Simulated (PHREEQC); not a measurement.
0.16 g of hydrous ferric oxide (600 m²/g; 0.2 weak and 0.005 strong sites per Fe, Dzombak-Morel constants, diffuse double layer) in 1 kg of water with 0.1 mol/kgw of an inert sodium salt, at 25 °C; the pH is set by adding NaOH or the inert anion's acid. Oxygen alone is held at its pressure in air (log pO2 = -0.68). CO2 from the air is kept out. No solid was allowed to form.

Base run: PHREEQC, ion-association model, wateq4f.dat. Each further column changes one thing. The table gives surface potential ψ (mV).

| pH | base | background salt from 0.1 to 0.01 mol/kgw | oxide from 0.16 to 0.8 g/kgw | 6.9e-05 mol/kgw NaAsO2 added |
|---|---|---|---|---|
| 4 | 147 | … | 146 | 139 |
| 5.33 | 116 | 139 | 116 | … |
| 6.67 | 67 | … | 67 | 64 |
| 8 | 5 | 6 | 5 | 5 |
| 9.33 | -57 | -66 | -57 | … |
| 10.67 | -109 | … | -109 | -107 |
| 12 | -141 | -168 | -141 | -141 |

Q: Fill in the missing entries.

A: 
- 4, background salt from 0.1 to 0.01 mol/kgw: 185
- 5.33, 6.9e-05 mol/kgw NaAsO2 added: 112
- 6.67, background salt from 0.1 to 0.01 mol/kgw: 78
- 9.33, 6.9e-05 mol/kgw NaAsO2 added: -55
- 10.67, background salt from 0.1 to 0.01 mol/kgw: -130
